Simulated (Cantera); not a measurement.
# Ti(NMe2)4 + N2 + H2 (titanium nitride, carbide and oxide coatings)

A closed system holds: 1 mol Ti(NMe2)4, 22 mol N2, 1.5 mol H2, at 100 Torr.

Method: chemical equilibrium by Gibbs-energy minimisation in Cantera with the NASA 1993 tables (ideal gas, pure condensed phases). Candidate condensed phases: C, C6H6, C7H8, C8H18, Ti, TiC, TiN; 93 gas species. The feed counts by its element totals alone. TiN, TiC: taken at fixed stoichiometry. Condensed phases not in the tables: solid solutions among these carbides, nitrides and lower oxides. Equilibrium is a limit: real reactors are often held back by kinetics, nucleation or transport.

| T (°C) | x N2 | x H2 | x HCN | x H | x CH4 | x HNC | n C(graphite) | n TiN(s) | n TiC(s) |
|---|---|---|---|---|---|---|---|---|---|
| 750 | 0.636 | 0.363 | 3.57e-6 | 6.83e-9 | 0.00132 | 6.22e-9 | 7.95 | 1.00 | 0 |
| 900 | 0.635 | 0.364 | 2.64e-5 | 1.95e-7 | 0.000344 | 1.15e-7 | 7.99 | 1.00 | 0 |
| 1050 | 0.635 | 0.365 | 0.000123 | 2.62e-6 | 0.000120 | 1.08e-6 | 7.99 | 1.00 | 0 |
| 1200 | 0.635 | 0.365 | 0.000419 | 2.09e-5 | 5.20e-5 | 6.47e-6 | 7.98 | 1.00 | 0 |
| 1350 | 0.635 | 0.364 | 0.00113 | 0.000114 | 2.62e-5 | 2.76e-5 | 7.96 | 1.00 | 0 |
| 1500 | 0.639 | 0.358 | 0.00257 | 0.000466 | 1.44e-5 | 9.17e-5 | 6.90 | 0 | 1.00 |
| 1650 | 0.637 | 0.356 | 0.00512 | 0.00154 | 8.88e-6 | 0.000252 | 6.79 | 0 | 1.00 |
| 1800 | 0.634 | 0.352 | 0.00918 | 0.00427 | 5.81e-6 | 0.000593 | 6.60 | 0 | 1.000 |
| 1950 | 0.629 | 0.344 | 0.0151 | 0.0103 | 3.95e-6 | 0.00123 | 6.31 | 0 | 1.000 |
x: gas mole fraction; n: condensed amount in mol.

From 750 °C to 1350 °C the condensed part is C(graphite) + TiN(s). From 1500 °C to 1950 °C the condensed part is C(graphite) + TiC(s).
